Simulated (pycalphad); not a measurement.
An equivalent pycalphad script:

```python
from pycalphad import Database, equilibrium, calculate, variables as v
import numpy as np
db = Database('COST507.tdb')
comps = ['MG', 'ZN', 'VA']
phases = ['HCP_A3', 'HCP_ZN', 'LAVES_C14', 'LIQUID', 'MG2ZN11', 'MG2ZN3', 'MG7ZN3', 'MGZN', 'MGZN2']
from pycalphad.mapping import BinaryStrategy
m = BinaryStrategy(db, comps, phases, {v.X('ZN'): (0, 1, 0.02), v.T: (350, 1150, 10), v.P: 101325, v.N: 1})
m.do_map()
```

CALPHAD calculation (pycalphad, COST 507 light-alloy database (1999)), 1 atm. The data set is of 1999 and partly superseded.

Three-phase equilibria found:

```csv
type,reaction on cooling,T (K),Zn in phase 1 (at.%),Zn in phase 2 (at.%),Zn in phase 3 (at.%)
peritectic,LAVES_C14 + liquid → MG2ZN11,654.4,67.1,84.6,91.3
eutectic,liquid → MG2ZN11 + hcp (Zn),640.4,84.6,93.0,99.71
peritectic,liquid + MG2ZN3 → MGZN,620.2,29.6,52.0,60.0
eutectic,liquid → MG7ZN3 + MGZN,614.1,28.2,29.0,52.0
```

Phases 1 to 3 are ordered by rising Zn content. The map covers 350 K to 1150 K; reactions that its mapper missed or could not classify are not listed.

Database names, with the compositions (at.%) that they take in these runs: LAVES_C14: Zn 66 Mg 33; MG2ZN3: Zn 60 Mg 40; MG2ZN11: Zn 85 Mg 15; MGZN: Zn 52 Mg 48; MG7ZN3: Mg 72 Zn 28.
